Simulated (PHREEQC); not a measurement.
Part of a PHREEQC output (ion-association model, phreeqc.dat) (species under 1e-09 mol/kgw left out):

```
Initial solution 1.

-----------------------------Solution composition------------------------------

	Elements           Molality       Moles

	Cu(2)             1.200e-02   1.200e-02
	F                 2.200e-01   2.200e-01
	K                 1.100e-01   1.100e-01
	Na                8.200e-02   8.200e-02
	S(6)              5.300e-02   5.300e-02

----------------------------Description of solution----------------------------

                                       pH  =   2.998      Charge balance
                                       pe  =   4.000
    Specific Conductance (µS/cm,  25°C)  = 16949
                        Density (g/cm³)  =   1.01000
                               Volume (L)  =   1.00627
                        Activity of water  =   0.993
                 Ionic strength (mol/kgw)  =   2.379e-01
                       Mass of water (kg)  =   1.000e+00
                 Total alkalinity (eq/kg)  =  -1.100e-01
                       Temperature (°C)  =  25.00
                  Electrical balance (eq)  =  -9.714e-17
 Percent error, 100*(Cat-|An|)/(Cat+|An|)  =  -0.00
                               Iterations  =   8
                                  Total H  = 1.111224e+02
                                  Total O  = 5.571822e+01

----------------------------Distribution of species----------------------------

                                               Log       Log       Log    mole V
   Species          Molality    Activity  Molality  Activity     Gamma  cm³/mol

   H+              1.271e-03   1.005e-03    -2.896    -2.998    -0.102      0.00
   H2O             5.551e+01   9.926e-01     1.744    -0.003     0.000     18.07
Cu(2)         1.200e-02
   Cu+2            5.853e-03   1.820e-03    -2.233    -2.740    -0.507    -25.70
   CuSO4           3.584e-03   3.785e-03    -2.446    -2.422     0.024     13.09
   CuF+            2.563e-03   1.897e-03    -2.591    -2.722    -0.131     (0)
   CuOH+           2.548e-08   1.797e-08    -7.594    -7.745    -0.152     (0)
F             2.200e-01
   F-              8.265e-02   5.726e-02    -1.083    -1.242    -0.159     -0.89
   HF              8.174e-02   8.635e-02    -1.088    -1.064     0.024     12.50
   HF2-            2.564e-02   1.897e-02    -1.591    -1.722    -0.131     22.49
   CuF+            2.563e-03   1.897e-03    -2.591    -2.722    -0.131     (0)
   NaF             1.761e-03   1.860e-03    -2.754    -2.730     0.024      7.26
K             1.100e-01
   K+              1.030e-01   7.195e-02    -0.987    -1.143    -0.156      9.38
   KSO4-           7.001e-03   5.150e-03    -2.155    -2.288    -0.133     34.54
Na            8.200e-02
   Na+             7.632e-02   5.646e-02    -1.117    -1.248    -0.131     -0.88
   NaSO4-          3.918e-03   2.882e-03    -2.407    -2.540    -0.133     17.94
   NaF             1.761e-03   1.860e-03    -2.754    -2.730     0.024      7.26
S(6)          5.300e-02
   SO4-2           3.715e-02   1.019e-02    -1.430    -1.992    -0.562     16.23
   KSO4-           7.001e-03   5.150e-03    -2.155    -2.288    -0.133     34.54
   NaSO4-          3.918e-03   2.882e-03    -2.407    -2.540    -0.133     17.94
   CuSO4           3.584e-03   3.785e-03    -2.446    -2.422     0.024     13.09
   HSO4-           1.346e-03   9.957e-04    -2.871    -3.002    -0.131     40.69

------------------------------Saturation indices-------------------------------

  Phase               SI** log IAP   log K(298 K,   1 atm)

  H2(g)           -14.04    -17.15   -3.10  H2
  H2O(g)           -1.51     -0.00    1.50  H2O
  O2(g)           -55.20    -58.10   -2.89  O2

**For a gas, SI = log10(fugacity). Fugacity = pressure * phi / 1 atm.
  For ideal gases, phi = 1.
```

**Question.** What share of the F does its main species hold, and what mean charge does dissolved F carry?

**Answer.** F- holds 38 % of the F; over all its species the charge per F is -0.48.

This is a speciation only: nothing precipitates in the calculation. Complexes and solids missing from the database can't appear. Rows of some solids may be left out of the saturation table. The pe isn't typed and stays at its default of 4, so the indices of metals, sulfur and redox gases mean little. The printed conductance leaves out ions that have no diffusion coefficient in the database.
